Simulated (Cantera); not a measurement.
A perfectly stirred reactor is fed with C₂H₆ : O₂ : N₂ = 0.0061 : 0.0096 : 1 (molar parts), at 4880 Torr; it is held at 1575 K, and followed from long to short residence time.

Computed with Cantera and GRI-Mech 3.0 (53 species, 325 reactions).

```
quantity                  before     after
----------------------  --------  --------
x(C₂H₆) at τ = 2.60 s    1.67e-6   7.35e-6
x(O₂) at τ = 2.60 s      4.22e-5   1.07e-5
x(N₂O) at τ = 2.60 s    2.74e-10  3.74e-11
x(H) at τ = 2.60 s       1.72e-6   4.28e-6
x(NO) at τ = 2.60 s      4.45e-8  5.60e-11
x(C₂H₆) at τ = 44.0 ms   2.86e-5  0.000144
x(O₂) at τ = 44.0 ms    0.000524  0.000306
x(N₂O) at τ = 44.0 ms    6.05e-9   1.10e-9
x(H) at τ = 44.0 ms      6.22e-6   7.78e-6
x(NO) at τ = 44.0 ms     9.10e-8   1.62e-9
```

### Question
Name the change that produced these shifts.
A) temperature 1575 to 1075 K
B) C2H6 0.0061 to 0.0014 parts
C) C2H6 0.0061 to 0.041 parts
D) pressure from 4880 Torr to 630 Torr

### Answer
C, C2H6 0.0061 to 0.041 parts
